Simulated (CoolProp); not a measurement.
Vapour pressure (MPa) of CF3OCH3 (HFE-143m): the reference equation beside estimates from Tc = 104.8 °C, pc = 3.645 MPa, ω = 0.289. Clausius-Clapeyron is anchored at 21.45 °C with a constant enthalpy of vaporisation of 18.10 kJ/mol.

Values from CoolProp's reference Helmholtz-energy equation of state, Akasaka 2012.

```tsv
T (°C)	reference	Lee-Kesler	Clausius-Clapeyron	van der Waals	Redlich-Kwong	Soave-Redlich-Kwong
17.95	0.4648	0.4687	0.4730	1.170	0.6805	0.4696
21.45	0.5170	0.5214	0.5170	1.238	0.7434	0.5228
24.95	0.5735	0.5784	0.5638	1.309	0.8102	0.5805
28.45	0.6345	0.6399	0.6137	___	0.8810	0.6428
32.05	0.7022	0.7081	0.6683	1.459	0.9583	0.7120
35.55	0.7731	0.7794	0.7246	1.538	1.038	0.7844
39.05	0.8492	0.8559	0.7842	1.618	1.122	0.8623
42.55	0.9308	0.9378	0.8472	1.702	1.210	0.9457
46.05	1.018	1.025	0.9138	1.788	1.303	1.035
49.55	1.111	1.119	___	1.876	1.400	1.130
53.15	___	1.221	1.060	1.970	1.506	1.235
56.65	1.320	1.328	1.138	2.065	1.613	1.343
60.15	1.433	1.441	1.219	2.161	1.726	1.459
63.65	1.553	1.561	1.305	2.261	1.844	1.581
67.15	1.681	1.688	1.395	2.363	1.967	1.711
```

**Question.** Some entries are withheld; supply them.

**Answer.** 
- 28.45, van der Waals: 1.382
- 49.55, Clausius-Clapeyron: 0.9839
- 53.15, reference: 1.214

Absolute difference from the reference over all 15 rows, mean and median: Lee-Kesler 0.7 and 0.8 %, Clausius-Clapeyron 8.7 and 9.0 %, van der Waals 87.8 and 82.9 %, Redlich-Kwong 30.6 and 30.0 %, Soave-Redlich-Kwong 1.5 and 1.6 %.
